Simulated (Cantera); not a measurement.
A perfectly stirred reactor is fed with 54.7 % CH4, 45.3 % H2O, at 135 Torr; it is held at 1850 K, and followed from long to short residence time.

Computed with Cantera and GRI-Mech 3.0 (53 species, 325 reactions).

x: mole fraction; the columns are a selection and need not sum to one.

```json
[
 {"τ (s)": "1.4", "x CH4": "0.0134", "x H2O": "0.0664", "x CH2CO": "1.15e-5", "x HCO": "2.24e-8", "x H2O2": "<1e-12", "x H": "0.00103"},
 {"τ (s)": "0.40", "x CH4": "0.0235", "x H2O": "0.121", "x CH2CO": "2.99e-5", "x HCO": "2.84e-8", "x H2O2": "1.84e-12", "x H": "0.000964"},
 {"τ (s)": "0.11", "x CH4": "0.0420", "x H2O": "0.193", "x CH2CO": "6.60e-5", "x HCO": "4.58e-8", "x H2O2": "4.68e-12", "x H": "0.000862"},
 {"τ (s)": "0.030", "x CH4": "(withheld)", "x H2O": "(withheld)", "x CH2CO": "(withheld)", "x HCO": "(withheld)", "x H2O2": "8.26e-12", "x H": "(withheld)"},
 {"τ (s)": "0.0084", "x CH4": "0.143", "x H2O": "0.318", "x CH2CO": "0.000126", "x HCO": "1.29e-7", "x H2O2": "1.07e-11", "x H": "0.000562"},
 {"τ (s)": "0.0023", "x CH4": "(withheld)", "x H2O": "(withheld)", "x CH2CO": "(withheld)", "x HCO": "(withheld)", "x H2O2": "1.23e-11", "x H": "(withheld)"},
 {"τ (s)": "0.00064", "x CH4": "0.392", "x H2O": "0.413", "x CH2CO": "3.91e-5", "x HCO": "2.24e-7", "x H2O2": "1.25e-11", "x H": "0.000197"}
]
```

Question: Some entries are withheld; supply them.

Answer: 
- 0.030, x CH4: 0.0774
- 0.030, x H2O: 0.264
- 0.030, x CH2CO: 0.000108
- 0.030, x HCO: 7.94e-8
- 0.030, x H: 0.000722
- 0.0023, x CH4: 0.252
- 0.0023, x H2O: 0.365
- 0.0023, x CH2CO: 0.000103
- 0.0023, x HCO: 1.94e-7
- 0.0023, x H: 0.000384
